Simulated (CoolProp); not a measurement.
The fluid at 275.19 K and 0.384 MPa is throttled through a valve to 0.138 MPa with no heat exchange. The same conditions are run with several fluids, on thermodynamics alone (safety and materials aside).

Computed with CoolProp (reference Helmholtz-energy equation of state of each fluid (nitrogen: Span 2000; normal hydrogen: Leachman 2009; hydrogen chloride: Thol 2018; R1123: Akasaka 2020; CHF3 (R23): Penoncello 2003)).

```tsv
fluid	temperature change (K)	final density (kg/m³)
nitrogen	-0.6	1.69
normal hydrogen	+0.1	0.121
hydrogen chloride	-4.8	2.26
R1123	-4.3	5.13
CHF3 (R23)	-4.1	4.35
```
